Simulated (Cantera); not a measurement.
Charge: 1 mol Si3N4, 0.21 mol CO2, a varied amount of N2, at 13.3 mbar.

These are equilibrium values from Cantera (NASA tables, ideal gas, pure condensed phases), not measurements of a reactor. Candidate condensed phases: C, Si, SiC, SiO2, Si2N2O, Si3N4; 34 gas species. Mutual solubility and eutectic melting of coexisting phases are not modelled. Equilibrium is a limit: real reactors are often held back by kinetics, nucleation or transport.

Stable condensed phases, one row left out:

```
T in K \ n(N2) in mol
          20  30  44  66  97 140 210 320
   1775    A   B   B   B   B   B   B   B
   1725    A   A   A   B   B   B   B   B
   1675    A   A   A   A   A   C   D   D
   1625    A   A   A   A   A   A   C   C
   1525    A   A   A   A   A   A   A   A
   1475    A   A   A   A   A   A   A   A
   1425    A   A   A   A   A   A   A   A
   1375    E   E   E   E   E   E   E   E
   1325    E   E   E   E   E   E   E   E
   1275    E   E   E   E   E   E   E   E
   1225    E   E   E   E   E   E   E   E
   1175    E   E   E   E   E   E   E   E
```

A: SiC + Si2N2O + Si3N4; B: SiC + Si3N4; C: Si2N2O + Si3N4; D: Si3N4; E: C + Si2N2O + Si3N4.

### Question
Give the row for 1575 K.

### Answer
20: SiC + Si2N2O + Si3N4; 30: SiC + Si2N2O + Si3N4; 44: SiC + Si2N2O + Si3N4; 66: SiC + Si2N2O + Si3N4; 97: SiC + Si2N2O + Si3N4; 140: SiC + Si2N2O + Si3N4; 210: SiC + Si2N2O + Si3N4; 320: Si2N2O + Si3N4.
